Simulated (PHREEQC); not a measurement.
Consider water at 25 °C with 0.0004 mol/kgw H4SiO4. Closed to the air; pH follows from the charge balance.

The numbers come from PHREEQC with the ion-association model, phreeqc.dat.

**Question.** Give the saturation index SI = log(IAP/K) of Chalcedony (SiO2), SiO2(a) (SiO2), Quartz (SiO2), before anything precipitates. Which could form?

**Answer.** Chalcedony +0.15; SiO2(a) -0.69; Quartz +0.58. Supersaturated: Chalcedony, Quartz. (pH 6.58.)

A positive SI says that a solid can form, not how fast.
